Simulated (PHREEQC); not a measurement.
Solution (20 °C): 1.2 mol LiCl, 0.22 mol Na2SO4 and 2.1 mol NaCl per kg of water. Closed to the air; pH follows from the charge balance.

Computed with PHREEQC (Pitzer model, pitzer.dat).

**Question.** Give the saturation index SI = log(IAP/K) of Mirabilite (Na2SO4:10H2O), Halite (NaCl), Thenardite (Na2SO4), before anything precipitates. Which could form?

**Answer.** Mirabilite -0.81; Halite -0.84; Thenardite -1.34. All of them are undersaturated.
